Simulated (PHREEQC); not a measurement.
PHREEQC input (ion-association model, phreeqc.dat):

```
SOLUTION 1
  temp 80
  units mol/kgw
  pH 7 charge
  B 0.21
  P 0.00015
  K 0.2103
  Cl 0.21
END
```

Output (species under 1e-08 mol/kgw left out):

```
Initial solution 1.

-----------------------------Solution composition------------------------------

	Elements           Molality       Moles

	B                 2.100e-01   2.100e-01
	Cl                2.100e-01   2.100e-01
	K                 2.103e-01   2.103e-01
	P                 1.500e-04   1.500e-04

----------------------------Description of solution----------------------------

                                       pH  =   5.537      Charge balance
                                       pe  =   4.000
    Specific Conductance (µS/cm,  80°C)  = 60527
                        Density (g/cm³)  =   0.98553
                               Volume (L)  =   1.04377
                        Activity of water  =   0.989
                 Ionic strength (mol/kgw)  =   2.103e-01
                       Mass of water (kg)  =   1.000e+00
                 Total alkalinity (eq/kg)  =   1.500e-04
                       Temperature (°C)  =  80.00
                  Electrical balance (eq)  =  -2.375e-14
 Percent error, 100*(Cat-|An|)/(Cat+|An|)  =  -0.00
                               Iterations  =   8
                                  Total H  = 1.116426e+02
                                  Total O  = 5.613682e+01

----------------------------Distribution of species----------------------------

                                               Log       Log       Log    mole V
   Species          Molality    Activity  Molality  Activity     Gamma  cm³/mol

   H+              3.733e-06   2.902e-06    -5.428    -5.537    -0.109      0.00
   OH-             1.299e-07   8.788e-08    -6.886    -7.056    -0.170     -3.74
   H2O             5.551e+01   9.893e-01     1.744    -0.005     0.000     18.54
B             2.100e-01
   H3BO3           2.099e-01   2.203e-01    -0.678    -0.657     0.021     41.75
   H2BO3-          1.419e-04   1.019e-04    -3.848    -3.992    -0.144     (0)
Cl            2.100e-01
   Cl-             2.100e-01   1.440e-01    -0.678    -0.842    -0.164     18.00
K             2.103e-01
   K+              2.103e-01   1.433e-01    -0.677    -0.844    -0.167     10.40
   KHPO4-          1.071e-06   7.713e-07    -5.970    -6.113    -0.143     36.40
P             1.500e-04
   H2PO4-          1.381e-04   9.947e-05    -3.860    -4.002    -0.143     32.44
   HPO4-2          1.074e-05   2.761e-06    -4.969    -5.559    -0.590      5.46
   KHPO4-          1.071e-06   7.713e-07    -5.970    -6.113    -0.143     36.40
   H3PO4           7.043e-08   7.393e-08    -7.152    -7.131     0.021     49.08

------------------------------Saturation indices-------------------------------

  Phase               SI** log IAP   log K(353 K,   1 atm)

  H2(g)           -19.30    -22.43   -3.13  H2
  H2O(g)           -0.34     -0.00    0.33  H2O
  O2(g)           -29.45    -32.55   -3.11  O2
  Sylvite          -2.82     -1.69    1.13  KCl

**For a gas, SI = log10(fugacity). Fugacity = pressure * phi / 1 atm.
  For ideal gases, phi = 1.
```

This is a speciation only: nothing precipitates in the calculation. Away from 25 °C the constants follow the database's enthalpies or fits; those with neither stay at their 25 °C values. Rows of some solids may be left out of the saturation table. The pe isn't typed and stays at its default of 4, so the indices of metals, sulfur and redox gases mean little. Solids whose constants lack an enthalpy keep their 25 °C log K in the table.
